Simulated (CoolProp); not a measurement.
A single-stage vapour-compression cycle with the fluid: evaporating at 225.15 K (dew point), condensing at 287.15 K (bubble point), superheat 0 K, subcooling 5 K, compressor efficiency 0.6, no pressure losses. The same conditions are run with several fluids, on thermodynamics alone (safety and materials aside).

Computed with CoolProp (reference Helmholtz-energy equation of state of each fluid (R407C: Lemmon 2003; C3F8 (R218): Lemmon 2006; R1123: Akasaka 2020; R1234ze(E): Thol 2016; R13: Platzer 1990)). The equations of Platzer and Polt are older, rougher fits. Blends and air are pseudo-pure fits.

### Question
Rank R407C, C3F8 (R218), R1123, R1234ze(E), R13 by cooling COP, highest first.

### Answer
R1234ze(E) (1.71), R1123 (1.60), R407C (1.50), C3F8 (R218) (1.35), R13 (1.34)

| fluid | pressure ratio | discharge temperature (K) | refrigerating effect (kJ/kg) | volumetric capacity (kJ/m³) |
|---|---|---|---|---|
| R407C | 15.6 | 370.7 | 170 | 452 |
| C3F8 (R218) | 10.8 | 287.7 | 50.9 | 315 |
| R1123 | 8.36 | 341.7 | 136 | 1210 |
| R1234ze(E) | 15.0 | 327.0 | 138 | 201 |
| R13 | 6.14 | 328.6 | 68.2 | 1940 |
